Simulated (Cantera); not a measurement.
Source: NASA polynomial tables (part measured, part estimated), evaluated in Cantera. Values are per mole of reaction as written; species without (g) are pure solids or liquids, kept so even where they would boil at 1 bar. VN, VO: taken at fixed stoichiometry.

Between 300 and 1948 K, where is each reaction favourable under standard conditions?
- V + NO2(g) → 2 O(g) + VN
- 3 V2O4 → O3(g) + 3 V2O3
- 2 VO → VO2(g) + V


- V + NO2(g) → 2 O(g) + VN: ΔG° is 220 kJ at 300 K and 39 kJ at 1948 K; it stays positive (K < 1). ΔH° is 268 kJ and ΔS° 118 J/K at 1948 K.
- 3 V2O4 → O3(g) + 3 V2O3: ΔG° is 700 kJ at 300 K and 502 kJ at 1948 K; it stays positive (K < 1). ΔH° is 387 kJ and ΔS° -59 J/K at 1948 K.
- 2 VO → VO2(g) + V: ΔG° is 566 kJ at 300 K and 269 kJ at 1948 K; it stays positive (K < 1). ΔH° is 569 kJ and ΔS° 154 J/K at 1948 K.
